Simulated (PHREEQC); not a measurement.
Part of a PHREEQC output (ion-association model, phreeqc.dat) (species under 1e-09 mol/kgw left out):

```
Initial solution 1.

-----------------------------Solution composition------------------------------

	Elements           Molality       Moles

	C(4)              1.400e-04   1.400e-04
	Li                1.250e-02   1.250e-02

----------------------------Description of solution----------------------------

                                       pH  =  12.031      Charge balance
                                       pe  =   4.000
    Specific Conductance (µS/cm,  25°C)  = 2700
                        Density (g/cm³)  =   0.99741
                               Volume (L)  =   1.00290
                        Activity of water  =   1.000
                 Ionic strength (mol/kgw)  =   1.264e-02
                       Mass of water (kg)  =   1.000e+00
                 Total alkalinity (eq/kg)  =   1.250e-02
                       Total CO2 (mol/kg)  =   1.400e-04
                       Temperature (°C)  =  25.00
                  Electrical balance (eq)  =  -2.788e-12
 Percent error, 100*(Cat-|An|)/(Cat+|An|)  =  -0.00
                               Iterations  =  10
                                  Total H  = 1.110247e+02
                                  Total O  = 5.551886e+01

----------------------------Distribution of species----------------------------

                                               Log       Log       Log    mole V
   Species          Molality    Activity  Molality  Activity     Gamma  cm³/mol

   OH-             1.222e-02   1.087e-02    -1.913    -1.964    -0.051     -4.02
   H2O             5.551e+01   9.996e-01     1.744    -0.000     0.000     18.07
C(4)          1.400e-04
   CO3-2           1.380e-04   8.887e-05    -3.860    -4.051    -0.191     -4.96
   HCO3-           1.968e-06   1.763e-06    -5.706    -5.754    -0.048     24.79
Li            1.250e-02
   Li+             1.250e-02   1.122e-02    -1.903    -1.950    -0.047     -1.33

------------------------------Saturation indices-------------------------------

  Phase               SI** log IAP   log K(298 K,   1 atm)

  CO2(g)           -9.96    -11.43   -1.47  CO2
  H2(g)           -32.11    -35.21   -3.10  H2
  H2O(g)           -1.50     -0.00    1.50  H2O
  O2(g)           -19.06    -21.96   -2.89  O2

**For a gas, SI = log10(fugacity). Fugacity = pressure * phi / 1 atm.
  For ideal gases, phi = 1.
```

Problem. What share of the C does its main species hold, and what mean charge does dissolved C carry?

Solution. CO3-2 holds 99 % of the C; over all its species the charge per C is -1.99.

This is a speciation only: nothing precipitates in the calculation. Species that the database lacks are ignored. Rows of some solids may be left out of the saturation table. The pe isn't typed and stays at its default of 4, so the indices of metals, sulfur and redox gases mean little.
